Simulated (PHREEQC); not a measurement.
Part of a PHREEQC output (ion-association model, wateq4f.dat) (species under 1e-09 mol/kgw left out):

```
Initial solution 1.

-----------------------------Solution composition------------------------------

	Elements           Molality       Moles

	Ca                2.500e-02   2.500e-02
	Cl                5.000e-02   5.000e-02
	S(6)              1.100e-01   1.100e-01
	Zn                1.100e-01   1.100e-01

----------------------------Description of solution----------------------------

                                       pH  =   5.403      Charge balance
                                       pe  =   4.000
                        Activity of water  =   0.996
                 Ionic strength (mol/kgw)  =   2.737e-01
                       Mass of water (kg)  =   1.000e+00
                 Total alkalinity (eq/kg)  =   2.481e-15
                       Temperature (°C)  =  25.00
                  Electrical balance (eq)  =  -3.879e-12
 Percent error, 100*(Cat-|An|)/(Cat+|An|)  =  -0.00
                               Iterations  =   8
                                  Total H  = 1.110125e+02
                                  Total O  = 5.594623e+01

----------------------------Distribution of species----------------------------

                                               Log       Log       Log    mole V
   Species          Molality    Activity  Molality  Activity     Gamma  cm³/mol

   H+              5.037e-06   3.957e-06    -5.298    -5.403    -0.105      0.00
   OH-             3.699e-09   2.520e-09    -8.432    -8.599    -0.167     (0)
   H2O             5.551e+01   9.962e-01     1.744    -0.002     0.000     18.07
Ca            2.500e-02
   Ca+2            1.597e-02   4.726e-03    -1.797    -2.325    -0.529     (0)
   CaSO4           9.026e-03   9.613e-03    -2.045    -2.017     0.027     (0)
   CaHSO4+         3.029e-07   2.229e-07    -6.519    -6.652    -0.133     (0)
Cl            5.000e-02
   Cl-             4.771e-02   3.281e-02    -1.321    -1.484    -0.163     (0)
   ZnCl+           2.183e-03   1.517e-03    -2.661    -2.819    -0.158     (0)
   ZnCl2           4.894e-05   5.213e-05    -4.310    -4.283     0.027     (0)
   ZnOHCl          4.412e-06   4.699e-06    -5.355    -5.328     0.027     (0)
   ZnCl3-          2.762e-06   1.919e-06    -5.559    -5.717    -0.158     (0)
   ZnCl4-2         1.184e-07   3.156e-08    -6.927    -7.501    -0.574     (0)
S(6)          1.100e-01
   SO4-2           3.921e-02   1.019e-02    -1.407    -1.992    -0.585     (0)
   ZnSO4           3.854e-02   4.105e-02    -1.414    -1.387     0.027     (0)
   Zn(SO4)2-2      1.161e-02   3.401e-03    -1.935    -2.468    -0.533     (0)
   CaSO4           9.026e-03   9.613e-03    -2.045    -2.017     0.027     (0)
   HSO4-           5.546e-06   3.922e-06    -5.256    -5.406    -0.150     (0)
   CaHSO4+         3.029e-07   2.229e-07    -6.519    -6.652    -0.133     (0)
Zn            1.100e-01
   Zn+2            5.760e-02   1.718e-02    -1.240    -1.765    -0.525     (0)
   ZnSO4           3.854e-02   4.105e-02    -1.414    -1.387     0.027     (0)
   Zn(SO4)2-2      1.161e-02   3.401e-03    -1.935    -2.468    -0.533     (0)
   ZnCl+           2.183e-03   1.517e-03    -2.661    -2.819    -0.158     (0)
   ZnCl2           4.894e-05   5.213e-05    -4.310    -4.283     0.027     (0)
   ZnOH+           6.445e-06   4.741e-06    -5.191    -5.324    -0.133     (0)
   ZnOHCl          4.412e-06   4.699e-06    -5.355    -5.328     0.027     (0)
   ZnCl3-          2.762e-06   1.919e-06    -5.559    -5.717    -0.158     (0)
   ZnCl4-2         1.184e-07   3.156e-08    -6.927    -7.501    -0.574     (0)
   Zn(OH)2         1.287e-08   1.370e-08    -7.891    -7.863     0.027     (0)

------------------------------Saturation indices-------------------------------

  Phase               SI** log IAP   log K(298 K,   1 atm)

  Bianchite        -2.00     -3.77   -1.76  ZnSO4:6H2O
  Goslarite        -1.81     -3.77   -1.96  ZnSO4:7H2O
  Gypsum            0.26     -4.32   -4.58  CaSO4:2H2O
  H2(g)           -18.81    -21.96   -3.15  H2
  H2O(g)           -1.51     -0.00    1.51  H2O
  O2(g)           -45.58    -48.47   -2.89  O2
  Portlandite     -14.32      8.48   22.80  Ca(OH)2
  Zincite(c)       -2.10      9.04   11.14  ZnO
  Zincosite        -6.77     -3.76    3.01  ZnSO4
  Zn(OH)2-a        -3.41      9.04   12.45  Zn(OH)2
  Zn(OH)2-b        -2.71      9.04   11.75  Zn(OH)2
  Zn(OH)2-c        -3.16      9.04   12.20  Zn(OH)2
  Zn(OH)2-e        -2.46      9.04   11.50  Zn(OH)2
  Zn(OH)2-g        -2.67      9.04   11.71  Zn(OH)2
  Zn2(OH)2SO4      -2.22      5.28    7.50  Zn2(OH)2SO4
  Zn2(OH)3Cl       -4.01     11.19   15.20  Zn2(OH)3Cl
  Zn3O(SO4)2      -17.49      1.53   19.02  ZnO:2ZnSO4
  Zn4(OH)6SO4      -5.05     23.35   28.40  Zn4(OH)6SO4
  Zn5(OH)8Cl2      -7.09     31.41   38.50  Zn5(OH)8Cl2
  ZnCl2           -11.76     -4.73    7.03  ZnCl2
  ZnMetal         -35.52     -9.77   25.76  Zn
  ZnO(a)           -2.27      9.04   11.31  ZnO
  ZnSO4:H2O        -3.19     -3.76   -0.57  ZnSO4:H2O

**For a gas, SI = log10(fugacity). Fugacity = pressure * phi / 1 atm.
  For ideal gases, phi = 1.
```

Question: What share of the Cl does its main species hold, and what mean charge does dissolved Cl carry?

Answer: Cl- holds 95 % of the Cl; over all its species the charge per Cl is -0.91.

No solid was allowed to form. The solution is supersaturated, for example in Gypsum, so a real one may precipitate; this is no full list. Rows of some solids may be left out of the saturation table. The pe isn't typed and stays at its default of 4, so the indices of metals, sulfur and redox gases mean little.
